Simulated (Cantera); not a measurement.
Standard-state values (1 bar) from the NASA 1993 polynomials, evaluated with Cantera. Values are per mole of reaction as written; species without (g) are pure solids or liquids, kept so even where they would boil at 1 bar.

2 HF(g) + MgCl2 = 2 F(g) + 2 HCl(g) + Mg

| T (K) | ΔH° (kJ) | ΔS° (J/K) | ΔG° (kJ) | log10 K | condensed phases |
|---|---|---|---|---|---|
| 300 | ___ | ___ | ___ | ___ | MgCl2(s), Mg(s) |
| 425 | ___ | ___ | ___ | ___ | MgCl2(s), Mg(s) |
| 525 | 1159.9 | 284.3 | 1010.6 | -100.55 | MgCl2(s), Mg(s) |
| 625 | 1159.2 | 283.0 | 982.3 | -82.09 | MgCl2(s), Mg(s) |
| 725 | 1158.4 | 281.9 | 954.0 | -68.73 | MgCl2(s), Mg(s) |
| 825 | 1157.7 | 280.9 | 925.9 | -58.62 | MgCl2(s), Mg(s) |
| 925 | 1165.4 | 289.3 | 897.8 | -50.70 | MgCl2(s), Mg(l) |
| 1025 | ___ | ___ | ___ | ___ | MgCl2(l), Mg(l) |
| 1125 | 1120.3 | 243.7 | 846.2 | -39.29 | MgCl2(l), Mg(l) |
| 1225 | 1119.1 | 242.7 | 821.8 | -35.04 | MgCl2(l), Mg(l) |
| 1325 | 1117.9 | 241.7 | 797.6 | -31.44 | MgCl2(l), Mg(l) |

Some entries are withheld; supply them.


- 300, ΔH° (kJ): 1160.9
- 300, ΔS° (J/K): 286.6
- 300, ΔG° (kJ): 1074.9
- 300, log10 K: -187.15
- 425, ΔH° (kJ): 1160.5
- 425, ΔS° (J/K): 285.5
- 425, ΔG° (kJ): 1039.1
- 425, log10 K: -127.71
- 1025, ΔH° (kJ): 1121.5
- 1025, ΔS° (J/K): 244.8
- 1025, ΔG° (kJ): 870.6
- 1025, log10 K: -44.36
